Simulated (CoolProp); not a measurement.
R1234ze(E) at 293.15 K and 0.0635 MPa flows at 0.46 m/s in a round tube of 100 mm bore and 15 µm roughness, fully developed (64/Re and Nu = 3.66 if laminar; Colebrook and Gnielinski if turbulent). Each further row changes one setting.

Values from CoolProp's reference Helmholtz-energy equation of state, Thol 2016.

```tsv
case	Reynolds number	Darcy friction factor	pressure drop (Pa/m)	heat-transfer coefficient (W/(m² K))	mass flow (kg/h)
as stated	11400	0.0301	0.0960	4.69	39.3
velocity 0.92 m/s	22900	0.0254	0.324	8.22	78.5
diameter 200 mm	22900	0.0252	0.0403	4.08	157
```

Viscosity comes from a separate model (Bell 2016), an estimate that may be off by 10 % or more. Thermal conductivity comes from a separate model (Perkins 2011).
